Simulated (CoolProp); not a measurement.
The fluid at 410.08 K and 0.387 MPa flows at 0.19 m/s in a round tube of 1 mm bore and 45 µm roughness, fully developed (64/Re and Nu = 3.66 if laminar; Colebrook and Gnielinski if turbulent). The same conditions are run with several fluids, on thermodynamics alone (safety and materials aside).

Values from CoolProp's reference Helmholtz-energy equation of state of each fluid (toluene: Lemmon 2006; m-xylene: Zhou 2012; n-dodecane: Lemmon 2004; ethylbenzene: Zhou 2012; o-xylene: Zhou 2012).

```
fluid         Reynolds number  Darcy friction factor  pressure drop (Pa/m)  heat-transfer coefficient (W/(m² K))  mass flow (kg/h)
------------  ---------------  ---------------------  --------------------  ------------------------------------  ----------------
toluene                   690                 0.0927                  1260                                   369             0.404
m-xylene                  646                 0.0991                  1360                                   371             0.407
n-dodecane                346                  0.185                  2210                                   406             0.356
ethylbenzene              627                  0.102                  1400                                   373             0.408
o-xylene                  566                  0.113                  1590                                   376             0.417
```

Transport values come from each fluid's own correlations; those of ethylbenzene are estimates that may be off by 10 % or more.
